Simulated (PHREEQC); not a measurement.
PHREEQC input (ion-association model, phreeqc.dat):

```
SOLUTION 1
  temp 10
  units mmol/kgw
  pH 7 charge
  N(5) 3.8
  Pb 1.9
  Cl 0.134
  Cu(2) 0.067
  S(6) 1.7
  Na 3.4
END
```

Output:

```
Initial solution 1.

-----------------------------Solution composition------------------------------

	Elements           Molality       Moles

	Cl                1.340e-04   1.340e-04
	Cu(2)             6.700e-05   6.700e-05
	N(5)              3.800e-03   3.800e-03
	Na                3.400e-03   3.400e-03
	Pb                1.900e-03   1.900e-03
	S(6)              1.700e-03   1.700e-03

----------------------------Description of solution----------------------------

                                       pH  =   5.359      Charge balance
                                       pe  =   4.000
    Specific Conductance (µS/cm,  10°C)  = 525
                        Density (g/cm³)  =   1.00049
                               Volume (L)  =   1.00039
                        Activity of water  =   1.000
                 Ionic strength (mol/kgw)  =   9.036e-03
                       Mass of water (kg)  =   1.000e+00
                 Total alkalinity (eq/kg)  =  -2.996e-18
                       Temperature (°C)  =  10.00
                  Electrical balance (eq)  =   8.630e-17
 Percent error, 100*(Cat-|An|)/(Cat+|An|)  =   0.00
                               Iterations  =   7
                                  Total H  = 1.110124e+02
                                  Total O  = 5.552442e+01

----------------------------Distribution of species----------------------------

                                               Log       Log       Log    mole V
   Species          Molality    Activity  Molality  Activity     Gamma  cm³/mol

   H+              4.763e-06   4.374e-06    -5.322    -5.359    -0.037      0.00
   OH-             7.419e-10   6.725e-10    -9.130    -9.172    -0.043     -4.95
   H2O             5.551e+01   9.998e-01     1.744    -0.000     0.000     18.02
Cl            1.340e-04
   Cl-             1.307e-04   1.185e-04    -3.884    -3.926    -0.042     17.42
   PbCl+           3.320e-06   3.015e-06    -5.479    -5.521    -0.042      7.28
   CuCl+           6.784e-09   6.158e-09    -8.168    -8.211    -0.042      5.61
   PbCl2           7.592e-10   7.607e-10    -9.120    -9.119     0.001     33.43
   CuCl2           3.297e-13   3.304e-13   -12.482   -12.481     0.001      8.95
   PbCl3-          7.154e-14   6.497e-14   -13.145   -13.187    -0.042     63.64
   PbCl4-2         4.799e-18   3.264e-18   -17.319   -17.486    -0.167     98.34
   CuCl3-          1.157e-19   1.050e-19   -18.937   -18.979    -0.042     (0)
   CuCl4-2         6.312e-26   4.328e-26   -25.200   -25.364    -0.164     (0)
Cu(2)         6.700e-05
   Cu+2            6.041e-05   4.183e-05    -4.219    -4.379    -0.160    -26.40
   CuSO4           6.430e-06   6.444e-06    -5.192    -5.191     0.001     10.72
   CuOH+           1.054e-07   9.562e-08    -6.977    -7.019    -0.042     (0)
   Cu(OH)2         4.558e-08   4.567e-08    -7.341    -7.340     0.001     (0)
   CuCl+           6.784e-09   6.158e-09    -8.168    -8.211    -0.042      5.61
   Cu2(OH)2+2      1.226e-09   8.339e-10    -8.911    -9.079    -0.167     (0)
   CuCl2           3.297e-13   3.304e-13   -12.482   -12.481     0.001      8.95
   Cu(OH)3-        6.928e-16   6.291e-16   -15.159   -15.201    -0.042     (0)
   CuCl3-          1.157e-19   1.050e-19   -18.937   -18.979    -0.042     (0)
   Cu(OH)4-2       4.220e-23   2.869e-23   -22.375   -22.542    -0.167     (0)
   CuCl4-2         6.312e-26   4.328e-26   -25.200   -25.364    -0.164     (0)
H(0)          3.163e-22
   H2              1.582e-22   1.585e-22   -21.801   -21.800     0.001     28.63
N(5)          3.800e-03
   NO3-            3.748e-03   3.392e-03    -2.426    -2.470    -0.043     27.71
   PbNO3+          5.223e-05   4.743e-05    -4.282    -4.324    -0.042     (0)
Na            3.400e-03
   Na+             3.387e-03   3.080e-03    -2.470    -2.511    -0.041     -2.39
   NaSO4-          1.290e-05   1.175e-05    -4.889    -4.930    -0.041     14.46
   NaOH            2.067e-22   2.071e-22   -21.685   -21.684     0.001     (0)
O(0)          0.000e+00
   O2              0.000e+00   0.000e+00   -53.878   -53.877     0.001     28.95
Pb            1.900e-03
   Pb+2            1.390e-03   9.453e-04    -2.857    -3.024    -0.167    -15.26
   PbSO4           4.464e-04   4.473e-04    -3.350    -3.349     0.001     (0)
   PbNO3+          5.223e-05   4.743e-05    -4.282    -4.324    -0.042     (0)
   PbOH+           4.640e-06   4.214e-06    -5.333    -5.375    -0.042     (0)
   PbCl+           3.320e-06   3.015e-06    -5.479    -5.521    -0.042      7.28
   Pb(SO4)2-2      2.905e-06   1.975e-06    -5.537    -5.704    -0.167     (0)
   Pb2OH+3         2.123e-07   8.917e-08    -6.673    -7.050    -0.377     (0)
   PbCl2           7.592e-10   7.607e-10    -9.120    -9.119     0.001     33.43
   Pb(OH)2         3.740e-10   3.747e-10    -9.427    -9.426     0.001     (0)
   Pb3(OH)4+2      4.183e-13   2.845e-13   -12.378   -12.546    -0.167     (0)
   PbCl3-          7.154e-14   6.497e-14   -13.145   -13.187    -0.042     63.64
   Pb(OH)3-        1.083e-15   9.836e-16   -14.965   -15.007    -0.042     (0)
   PbCl4-2         4.799e-18   3.264e-18   -17.319   -17.486    -0.167     98.34
   Pb(OH)4-2       7.574e-22   5.151e-22   -21.121   -21.288    -0.167     (0)
S(6)          1.700e-03
   SO4-2           1.228e-03   8.414e-04    -2.911    -3.075    -0.164     11.95
   PbSO4           4.464e-04   4.473e-04    -3.350    -3.349     0.001     (0)
   NaSO4-          1.290e-05   1.175e-05    -4.889    -4.930    -0.041     14.46
   CuSO4           6.430e-06   6.444e-06    -5.192    -5.191     0.001     10.72
   Pb(SO4)2-2      2.905e-06   1.975e-06    -5.537    -5.704    -0.167     (0)
   HSO4-           2.902e-07   2.635e-07    -6.537    -6.579    -0.042     38.95

------------------------------Saturation indices-------------------------------

  Phase               SI** log IAP   log K(283 K,   1 atm)

  Anglesite         1.77     -6.10   -7.87  PbSO4
  H2(g)           -18.75    -21.80   -3.05  H2
  H2O(g)           -1.91     -0.00    1.91  H2O
  Halite           -7.99     -6.44    1.56  NaCl
  O2(g)           -51.11    -53.88   -2.77  O2
  Pb(OH)2          -1.00      7.69    8.69  Pb(OH)2

**For a gas, SI = log10(fugacity). Fugacity = pressure * phi / 1 atm.
  For ideal gases, phi = 1.
```

This is a speciation only: nothing precipitates in the calculation. Examples of supersaturated solids here: Anglesite. Others may be too. Away from 25 °C the constants follow the database's enthalpies or fits; those with neither stay at their 25 °C values. Rows of some solids may be left out of the saturation table. The pe isn't typed and stays at its default of 4, so the indices of metals, sulfur and redox gases mean little. Solids whose constants lack an enthalpy keep their 25 °C log K in the table.
